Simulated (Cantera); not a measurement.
An isothermal, constant-pressure homogeneous reactor starts with 1.47 % C2H4, 0.197 % O2, 98.3 % N2, equivalence ratio 22, at 948 K and 10.0 bar.

Cantera simulation using GRI-Mech 3.0 (53 species, 325 reactions); the numbers are that mechanism's predictions, not measurements. GRI-Mech 3.0 was tuned for natural gas; its chemistry of ethylene as a main component is partial and can be far from experiment. GRI-Mech 3.0 stops at C3 and has no aromatics, soot or wall deposition, so with more carbon than oxygen in the feed, carbon stays in small species such as C2H2 where larger ones or solid carbon would form. Below about 1000 K GRI-Mech 3.0 lacks low-temperature oxidation paths.

Predict: x(C2H4) at 100 s; x(CH2O) at 100 s.


```
Quantity                                             Value
----------------  ----------------------------------------
x(C2H4) at 100 s    0.0120 (gas-phase equilibrium 0.00352)
x(CH2O) at 100 s  7.24e-7 (gas-phase equilibrium 4.04e-12)
```
